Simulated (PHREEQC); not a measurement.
PHREEQC input (ion-association model, phreeqc.dat):

```
SOLUTION 1
  temp 25
  pressure 100
  units mol/kgw
  pH 7 charge
  S(6) 0.014
  Fe(2) 0.014
  Cl 0.302
  Zn 0.14
  Na 0.022
END
```

Output (species under 1e-08 mol/kgw left out):

```
Initial solution 1.

-----------------------------Solution composition------------------------------

	Elements           Molality       Moles

	Cl                3.020e-01   3.020e-01
	Fe(2)             1.400e-02   1.400e-02
	Na                2.200e-02   2.200e-02
	S(6)              1.400e-02   1.400e-02
	Zn                1.400e-01   1.400e-01

----------------------------Description of solution----------------------------

                                       pH  =   4.948      Charge balance
                                       pe  =   4.000
    Specific Conductance (µS/cm,  25°C)  = 23675
                        Density (g/cm³)  =   1.02151
                               Volume (L)  =   1.00096
                        Activity of water  =   0.992
                 Ionic strength (mol/kgw)  =   4.189e-01
                       Mass of water (kg)  =   1.000e+00
                 Total alkalinity (eq/kg)  =  -4.011e-17
                       Temperature (°C)  =  25.00
                           Pressure (atm)  = 100.00
                  Electrical balance (eq)  =  -6.591e-17
 Percent error, 100*(Cat-|An|)/(Cat+|An|)  =  -0.00
                               Iterations  =   9
                                  Total H  = 1.110125e+02
                                  Total O  = 5.556223e+01

----------------------------Distribution of species----------------------------

                                               Log       Log       Log    mole V
   Species          Molality    Activity  Molality  Activity     Gamma  cm³/mol

   H+              1.460e-05   1.126e-05    -4.836    -4.948    -0.113      0.00
   H2O             5.551e+01   9.922e-01     1.744    -0.003     0.000     17.99
Cl            3.020e-01
   Cl-             2.752e-01   1.825e-01    -0.560    -0.739    -0.178     18.68
   ZnCl+           1.970e-02   1.309e-02    -1.705    -1.883    -0.178    -14.62
   ZnCl2           1.529e-03   1.684e-03    -2.816    -2.774     0.042    102.01
   FeCl+           1.109e-03   8.116e-04    -2.955    -3.091    -0.136     (0)
   ZnCl3-          7.999e-04   5.315e-04    -3.097    -3.274    -0.178     13.74
   ZnCl4-2         1.323e-04   3.051e-05    -3.879    -4.516    -0.637    147.60
   ZnOHCl          1.306e-05   1.438e-05    -4.884    -4.842     0.042     (0)
Fe(2)         1.400e-02
   Fe+2            1.225e-02   3.241e-03    -1.912    -2.489    -0.577    -20.18
   FeCl+           1.109e-03   8.116e-04    -2.955    -3.091    -0.136     (0)
   FeSO4           6.402e-04   7.050e-04    -3.194    -3.152     0.042     18.97
   FeOH+           1.291e-07   8.948e-08    -6.889    -7.048    -0.159     (0)
   FeHSO4+         7.703e-08   5.637e-08    -7.113    -7.249    -0.136     (0)
Na            2.200e-02
   Na+             2.185e-02   1.577e-02    -1.661    -1.802    -0.142     -0.39
   NaSO4-          1.491e-04   1.048e-04    -3.827    -3.980    -0.153     18.84
S(6)          1.400e-02
   ZnSO4           6.508e-03   7.167e-03    -2.187    -2.145     0.042     21.71
   SO4-2           6.044e-03   1.342e-03    -2.219    -2.872    -0.654     16.33
   FeSO4           6.402e-04   7.050e-04    -3.194    -3.152     0.042     18.97
   Zn(SO4)2-2      3.281e-04   9.407e-05    -3.484    -4.027    -0.543     -7.77
   NaSO4-          1.491e-04   1.048e-04    -3.827    -3.980    -0.153     18.84
   HSO4-           1.820e-06   1.332e-06    -5.740    -5.876    -0.136     40.59
   FeHSO4+         7.703e-08   5.637e-08    -7.113    -7.249    -0.136     (0)
Zn            1.400e-01
   Zn+2            1.110e-01   2.560e-02    -0.955    -1.592    -0.637    -23.38
   ZnCl+           1.970e-02   1.309e-02    -1.705    -1.883    -0.178    -14.62
   ZnSO4           6.508e-03   7.167e-03    -2.187    -2.145     0.042     21.71
   ZnCl2           1.529e-03   1.684e-03    -2.816    -2.774     0.042    102.01
   ZnCl3-          7.999e-04   5.315e-04    -3.097    -3.274    -0.178     13.74
   Zn(SO4)2-2      3.281e-04   9.407e-05    -3.484    -4.027    -0.543     -7.77
   ZnCl4-2         1.323e-04   3.051e-05    -3.879    -4.516    -0.637    147.60
   ZnOHCl          1.306e-05   1.438e-05    -4.884    -4.842     0.042     (0)
   ZnOH+           3.306e-06   2.419e-06    -5.481    -5.616    -0.136     (0)

------------------------------Saturation indices-------------------------------

  Phase               SI** log IAP   log K(298 K, 100 atm)

  H2(g)           -17.95    -21.10   -3.15  H2
  H2O(g)           -1.47     -0.00    1.47  H2O
  Halite           -4.13     -2.54    1.59  NaCl
  Melanterite      -2.96     -5.39   -2.42  FeSO4:7H2O
  O2(g)           -47.34    -50.28   -2.95  O2
  Zn(OH)2(e)       -3.18      8.30   11.48  Zn(OH)2

**For a gas, SI = log10(fugacity). Fugacity = pressure * phi / 1 atm.
  For ideal gases, phi = 1.
```

This is a speciation only: nothing precipitates in the calculation. Complexes and solids missing from the database can't appear. Under pressure, the constants of complexes without a molar volume in the database are unreliable. Rows of some solids may be left out of the saturation table. The pe isn't typed and stays at its default of 4, so the indices of metals, sulfur and redox gases mean little. The printed conductance leaves out ions that have no diffusion coefficient in the database. Solids without a molar volume get a wrong pressure term in the table.
